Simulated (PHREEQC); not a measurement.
Part of a PHREEQC output (ion-association model, wateq4f.dat) (species under 1e-09 mol/kgw left out):

```
Initial solution 1.

-----------------------------Solution composition------------------------------

	Elements           Molality       Moles

	Ni                2.100e-03   2.100e-03
	S(6)              1.021e-01   1.021e-01

----------------------------Description of solution----------------------------

                                       pH  =   1.018      Charge balance
                                       pe  =   4.000
                        Activity of water  =   0.996
                 Ionic strength (mol/kgw)  =   1.428e-01
                       Mass of water (kg)  =   1.000e+00
                 Total alkalinity (eq/kg)  =  -2.000e-01
                       Temperature (°C)  =  25.00
                  Electrical balance (eq)  =  -2.187e-10
 Percent error, 100*(Cat-|An|)/(Cat+|An|)  =  -0.00
                               Iterations  =   8
                                  Total H  = 1.112124e+02
                                  Total O  = 5.591462e+01

----------------------------Distribution of species----------------------------

                                               Log       Log       Log    mole V
   Species          Molality    Activity  Molality  Activity     Gamma  cm³/mol

   H+              1.184e-01   9.604e-02    -0.927    -1.018    -0.091      0.00
   H2O             5.551e+01   9.962e-01     1.744    -0.002     0.000     18.07
Ni            2.100e-03
   Ni+2            1.480e-03   4.992e-04    -2.830    -3.302    -0.472     (0)
   NiSO4           6.190e-04   6.397e-04    -3.208    -3.194     0.014     (0)
   Ni(SO4)2-2      6.694e-07   2.257e-07    -6.174    -6.646    -0.472     (0)
S(6)          1.021e-01
   HSO4-           8.157e-02   6.136e-02    -1.088    -1.212    -0.124     (0)
   SO4-2           1.991e-02   6.572e-03    -1.701    -2.182    -0.481     (0)
   NiSO4           6.190e-04   6.397e-04    -3.208    -3.194     0.014     (0)
   Ni(SO4)2-2      6.694e-07   2.257e-07    -6.174    -6.646    -0.472     (0)

------------------------------Saturation indices-------------------------------

  Phase               SI** log IAP   log K(298 K,   1 atm)

  Bunsenite       -13.72     -1.27   12.45  NiO
  H2(g)           -10.04    -13.19   -3.15  H2
  H2O(g)           -1.51     -0.00    1.51  H2O
  Morenosite       -3.14     -5.50   -2.36  NiSO4:7H2O
  Ni(OH)2         -12.07     -1.27   10.80  Ni(OH)2
  Ni4(OH)6SO4     -41.29     -9.29   32.00  Ni4(OH)6SO4
  O2(g)           -63.12    -66.01   -2.89  O2
  Retgersite       -3.45     -5.49   -2.04  NiSO4:6H2O

**For a gas, SI = log10(fugacity). Fugacity = pressure * phi / 1 atm.
  For ideal gases, phi = 1.
```

Q: What share of the Ni does its main species hold, and what mean charge does dissolved Ni carry?

A: Ni+2 holds 70 % of the Ni; over all its species the charge per Ni is 1.41.

No solid was allowed to form. Rows of some solids may be left out of the saturation table. The pe isn't typed and stays at its default of 4, so the indices of metals, sulfur and redox gases mean little.
